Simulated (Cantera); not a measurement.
A Cantera script and its output.

```python
import numpy as np
import cantera as ct

gas = ct.Solution("gri30.yaml")


def delay(T, t_max=10):
    gas.TPX = T, 270000, {'C2H4': 1, 'O2': 2.5, 'N2': 9.4}
    reactor = ct.IdealGasReactor(gas, clone=False)
    net = ct.ReactorNet([reactor])
    net.rtol, net.atol = 1e-8, 1e-16
    while net.time < t_max:
        t_old, T_old = net.time, reactor.T
        net.step()
        if reactor.T > T + 400:  # ignition: a rise of 400 K
            return t_old + (T + 400 - T_old) / (reactor.T - T_old) * (net.time - t_old)
    return np.nan


taus = []
for T in [1275, 1375, 1475, 1575, 1675, 1775]:
    taus.append(delay(T))
    print(f"T0 = {T:6g} K   tau = {taus[-1]:.4e} s")
```

Result:

```
T0 =   1275 K   tau = 1.0881e-04 s
T0 =   1375 K   tau = 2.8154e-05 s
T0 =   1475 K   tau = 1.3959e-05 s
T0 =   1575 K   tau = 8.6476e-06 s
T0 =   1675 K   tau = 5.9696e-06 s
T0 =   1775 K   tau = 4.3918e-06 s
```

Computed with Cantera and GRI-Mech 3.0 (53 species, 325 reactions). GRI-Mech 3.0 was tuned for natural gas; its chemistry of ethylene as a main component is partial and can be far from experiment.
